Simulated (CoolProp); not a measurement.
A single-stage vapour-compression cycle with the fluid: evaporating at 252.15 K (dew point), condensing at 294.15 K (bubble point), superheat 0 K, subcooling 8 K, compressor efficiency 0.9, no pressure losses. The same conditions are run with several fluids, on thermodynamics alone (safety and materials aside).

Model: reference Helmholtz-energy equation of state of each fluid (isobutene: Lemmon 2005; R1123: Akasaka 2020; hydrogen chloride: Thol 2018; chloromethane (R40): Thol 2014; carbonyl sulfide: Lemmon 2006; R507A: Lemmon 2003), in CoolProp. Blends and air are pseudo-pure fits.

Rank isobutene, R1123, hydrogen chloride, chloromethane (R40), carbonyl sulfide, R507A by cooling COP, highest first.

isobutene (4.89), chloromethane (R40) (4.79), carbonyl sulfide (4.75), R507A (4.55), R1123 (4.46), hydrogen chloride (4.23)

```
fluid                pressure ratio  discharge temperature (K)  refrigerating effect (kJ/kg)  volumetric capacity (kJ/m³)
-------------------  --------------  -------------------------  ----------------------------  ---------------------------
isobutene                      4.77                      302.0                           328                          512
R1123                          3.46                      309.0                           143                         3540
hydrogen chloride              3.02                      349.4                           288                         8670
chloromethane (R40)            4.46                      351.9                           371                         1070
carbonyl sulfide               3.52                      336.5                           245                         2470
R507A                          3.81                      301.9                           133                         2100
```
